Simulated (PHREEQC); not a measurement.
PHREEQC input (ion-association model, wateq4f.dat):

```
SOLUTION_MASTER_SPECIES
  An  An-  0  An  62.0  # stands for a non-complexing anion
SOLUTION_SPECIES
  An- = An-
    -log_k 0
    -gamma 3.0 0
PHASES
  Fix_H+
    H+ = H+
    -log_k 0
SOLUTION 1
  temp 25
  units mmol/kgw
  pH 7 charge
  As(5) 0.01
  Na 1.02
  Cl 0.00024
  Ca 0.00012
  An 1
END
SELECTED_OUTPUT 1
  -reset false
  -pH true
  -pe true
  -ionic_strength true
  -water true
  -totals As Ca Cl Na As(3) As(5)
  -molalities Hfo_wOH Hfo_wOH2+ Hfo_wO- Hfo_sOH Hfo_sOH2+ Hfo_sO- Hfo_wH2AsO4 Hfo_wHAsO4- Hfo_wOHAsO4-3 Hfo_sOHCa+2
    Hfo_wOCa+
  -saturation_indices Portlandite Ca3(AsO4)2:4w Halite
USER_PUNCH 1
  -headings sigma psi
  10 PUNCH EDL("sigma", "Hfo"), EDL("psi", "Hfo")
PRINT
  -reset false
USE solution 1
SURFACE 1
  Hfo_wOH 7.64045e-05 600 0.034
  Hfo_sOH 1.91011e-06
EQUILIBRIUM_PHASES 1
  Fix_H+ -4 HAn 10
    -force_equality true
  O2(g) -0.68 10
END
# ... the last block is repeated for the other 12 points of pH, with NaOH or the acid as the point needs
```

Selected output (columns that matter, 13 of 13 rows; pH added in front):

```
pH	mu	As	Ca	Na	m_Hfo_wOH	m_Hfo_wOH2+	m_Hfo_wO-	m_Hfo_sOH	m_Hfo_sOH2+	si_Portlandite	si_Ca3(AsO4)2:4w	si_Halite	sigma	psi
4	0.0011329	3.0697e-11	1.2e-07	0.00102	3.1803e-05	3.3919e-05	6.8311e-07	9.148e-07	9.7566e-07	-21.786	-44.748	-11.226	0.084376	0.19297
4.5	0.0010586	5.6147e-11	1.2e-07	0.00102	3.5593e-05	2.9839e-05	9.7264e-07	1.0238e-06	8.5831e-07	-20.784	-42.207	-11.225	0.051689	0.16958
5	0.001034	1.2442e-10	1.2e-07	0.00102	3.788e-05	2.7322e-05	1.2031e-06	1.0896e-06	7.859e-07	-19.783	-39.514	-11.225	0.030898	0.14386
5.5	0.0010255	3.1694e-10	1.2e-07	0.00102	3.9257e-05	2.5778e-05	1.3695e-06	1.1292e-06	7.4151e-07	-18.783	-36.714	-11.225	0.018009	0.11669
6	0.0010225	9.1088e-10	1.1999e-07	0.00102	4.008e-05	2.4845e-05	1.4812e-06	1.1529e-06	7.1463e-07	-17.783	-33.84	-11.225	0.010185	0.088598
6.5	0.0010213	3.0368e-09	1.1989e-07	0.00102	4.0578e-05	2.4276e-05	1.5538e-06	1.1671e-06	6.9823e-07	-16.783	-30.92	-11.225	0.0054342	0.059931
7	0.0010207	1.285e-08	1.1897e-07	0.00102	4.091e-05	2.3903e-05	1.604e-06	1.1759e-06	6.8706e-07	-15.786	-27.984	-11.225	0.0023977	0.030961
7.5	0.0010204	7.3782e-08	1.1076e-07	0.00102	4.1263e-05	2.3559e-05	1.6556e-06	1.18e-06	6.7371e-07	-14.817	-25.135	-11.224	0.00014416	0.001976
8	0.0010204	4.842e-07	6.89e-08	0.00102	4.2296e-05	2.2794e-05	1.798e-06	1.1762e-06	6.3384e-07	-14.024	-22.927	-11.224	-0.0019881	-0.026118
8.5	0.0010217	2.1344e-06	1.9326e-08	0.00102	4.583e-05	2.034e-05	2.3656e-06	1.2116e-06	5.3774e-07	-13.576	-22.224	-11.225	-0.0043315	-0.050709
9	0.0010257	4.7931e-06	4.2084e-09	0.0010216	5.1456e-05	1.5929e-05	3.8078e-06	1.2999e-06	4.0242e-07	-13.238	-22.486	-11.224	-0.0070141	-0.071032
9.5	0.0010562	7.271e-06	9.2393e-10	0.0010499	5.595e-05	1.1463e-05	6.2558e-06	1.3653e-06	2.7973e-07	-12.897	-23.102	-11.212	-0.010658	-0.090007
10	0.0011338	9.0363e-06	1.8342e-10	0.0011261	5.7885e-05	8.3141e-06	9.2324e-06	1.3811e-06	1.9838e-07	-12.602	-24.045	-11.183	-0.016722	-0.11046
```

Complexes and solids missing from the database can't appear. The database has no arsenate complexes of Ca.
